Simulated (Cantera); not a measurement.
An adiabatic, constant-pressure homogeneous reactor starts with CH₄ : H₂ : O₂ : N₂ : H₂O = 1 : 0.04 : 1.06 : 4 : 0.032 (molar parts), equivalence ratio 1.9, at 1498 K and 3.95 atm.

Cantera simulation using GRI-Mech 3.0 (53 species, 325 reactions); the numbers are that mechanism's predictions, not measurements.

x: mole fraction; the columns are a selection and need not sum to one.

```
t (s)     T (K)     x CH₄     x H₂     x O₂     x HCO      x H₂O₂   x CH₂O
--------  -----  --------  -------  -------  --------  ----------  -------
3.00e-6    1498     0.163  0.00652    0.173    <1e-12  (withheld)  9.04e-8
1.33e-5    1498     0.163  0.00652    0.173  3.87e-11  (withheld)  2.68e-6
5.91e-5    1498     0.163  0.00654    0.173   3.75e-9  (withheld)  9.95e-5
0.000262   1517     0.158  0.00743    0.170   1.39e-7  (withheld)  0.00140
0.00116    2579  1.01e-10    0.146  1.77e-5   4.19e-7     9.92e-9  2.86e-8
0.00516    2579  9.95e-11    0.146  1.79e-5   4.20e-7     9.96e-9  2.86e-8
0.0229     2579  9.94e-11    0.146  1.79e-5   4.20e-7     9.97e-9  2.85e-8
0.102      2579  9.94e-11    0.146  1.79e-5   4.20e-7     9.97e-9  2.85e-8
0.451      2579  9.94e-11    0.146  1.79e-5   4.20e-7     9.97e-9  2.85e-8
2.00       2579  9.94e-11    0.146  1.79e-5   4.20e-7     9.97e-9  2.85e-8
```

Problem. What belongs in the gaps?

Solution. 
- 3.00e-6, x H₂O₂: 5.54e-8
- 1.33e-5, x H₂O₂: 3.18e-7
- 5.91e-5, x H₂O₂: 5.71e-7
- 0.000262, x H₂O₂: 3.33e-6
